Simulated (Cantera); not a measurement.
Predominance diagram of B at 825 K against the partial pressures of O₂ and N₂ (log10, bar). Cantera with NASA thermochemical tables; ideal gases at 1 bar, condensed phases pure. Candidates: B(s), BN(s), B₂O₃(l). Only these pure phases compete in this equilibrium. 

```
log p(N₂) \ log p(O₂)
        columns: -49, -46.6, -44.1, -41.6, -39.2, -36.8, -34.3, -31.8, -29.4, -27, -24.5, -22, -19.6, -17.2, -14.7, -12.2, -9.8, -7.3, -4.9, -2.4, 0
      1  A A A A A A A A A B B B B B B B B B B B B
   -1.8  A A A A A A A A B B B B B B B B B B B B B
   -4.6  A A A A A A A B B B B B B B B B B B B B B
   -7.3  A A A A A A B B B B B B B B B B B B B B B
  -10.1  A A A A A A B B B B B B B B B B B B B B B
  -12.9  A A A A A B B B B B B B B B B B B B B B B
  -15.7  A A A A B B B B B B B B B B B B B B B B B
  -18.4  A A A B B B B B B B B B B B B B B B B B B
  -21.2  A A A B B B B B B B B B B B B B B B B B B
    -24  C C B B B B B B B B B B B B B B B B B B B
```

A: BN(s); B: B₂O₃(l); C: B(s).
